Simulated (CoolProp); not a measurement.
The fluid at 298.15 K and 13.9 MPa is throttled through a valve to 8.91 MPa with no heat exchange. The same conditions are run with several fluids, on thermodynamics alone (safety and materials aside).

Values from CoolProp's reference Helmholtz-energy equation of state of each fluid (R404A: Lemmon 2003; 1-butene: Lemmon 2005; R22: Kamei 1995; R141b: Lemmon 2006; R1234ze(Z): Akasaka 2019). Blends and air are pseudo-pure fits.

### Question
Rank R404A, 1-butene, R22, R141b, R1234ze(Z) by temperature change (K), highest first.

### Answer
R141b (+2.0), 1-butene (+1.7), R1234ze(Z) (+1.5), R22 (+0.8), R404A (+0.4)

```
fluid       final density (kg/m³)
----------  ---------------------
R404A                        1110
1-butene                      601
R22                          1230
R141b                        1250
R1234ze(Z)                   1250
```
